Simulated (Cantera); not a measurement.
Input: 1 mol C2H4, 0.047 mol O2, 13 mol N2, held at 600 K and 0.100 bar.

Equilibrium computed with Cantera from the NASA thermochemical tables; the gas is ideal and each condensed phase is pure. Equilibrium is a limit: real reactors are often held back by kinetics, nucleation or transport.

```
species             before     after
----------------  --------  --------
N2                   0.897     0.888
H2                  0.0612    0.0548
CH4                 0.0353    0.0283
H2O                0.00616    0.0253
CO2               0.000140   0.00296
CO                 4.94e-5  0.000227
NH3                5.96e-5   5.02e-5
C(graphite), mol      1.49      1.54
```
Gas species are given as mole fractions.

### Question
Which change was made?
(A) temperature from 600 K to 1475 K
(B) temperature from 600 K to 625 K
(C) O2 from 0.047 to 0.23 mol
(D) C2H4 replaced by toluene

### Answer
C, O2 from 0.047 to 0.23 mol
